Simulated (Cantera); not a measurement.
A perfectly stirred reactor is fed with C2H6 : O2 : N2 = 0.015 : 0.0086 : 1 (molar parts), at 1.00 atm; it is held at 950 K, and followed from long to short residence time.

Model: GRI-Mech 3.0 (53 species, 325 reactions), integrated in Cantera. GRI-Mech 3.0 stops at C3 and has no aromatics, soot or wall deposition, so with more carbon than oxygen in the feed, carbon stays in small species such as C2H2 where larger ones or solid carbon would form.

### Question
What does this change do: temperature 950 to 1073 K?

### Answer
```csv
quantity,before,after
x(C2H6) at τ = 20.0 s,0.00161,0.000265
x(O2) at τ = 20.0 s,0.000181,0.000128
x(HCO) at τ = 20.0 s,9.55e-10,5.20e-10
x(H) at τ = 20.0 s,4.25e-8,1.78e-7
x(H2O2) at τ = 20.0 s,5.05e-7,6.64e-9
x(C2H6) at τ = 50.0 ms,0.0147,0.00541
x(O2) at τ = 50.0 ms,0.00840,0.00365
x(HCO) at τ = 50.0 ms,<1e-12,5.22e-8
x(H) at τ = 50.0 ms,6.60e-12,1.11e-6
x(H2O2) at τ = 50.0 ms,4.40e-9,1.01e-5
```

### Question
What does this change do: temperature 950 to 1173 K?

### Answer
| quantity | before | after |
|---|---|---|
| x(C2H6) at τ = 20.0 s | 0.00161 | 7.52e-5 |
| x(O2) at τ = 20.0 s | 0.000181 | 9.71e-5 |
| x(HCO) at τ = 20.0 s | 9.55e-10 | 2.75e-10 |
| x(H) at τ = 20.0 s | 4.25e-8 | 3.95e-7 |
| x(H2O2) at τ = 20.0 s | 5.05e-7 | 9.24e-10 |
| x(C2H6) at τ = 50.0 ms | 0.0147 | 0.00219 |
| x(O2) at τ = 50.0 ms | 0.00840 | 0.00222 |
| x(HCO) at τ = 50.0 ms | <1e-12 | 6.05e-8 |
| x(H) at τ = 50.0 ms | 6.60e-12 | 3.40e-6 |
| x(H2O2) at τ = 50.0 ms | 4.40e-9 | 2.19e-7 |
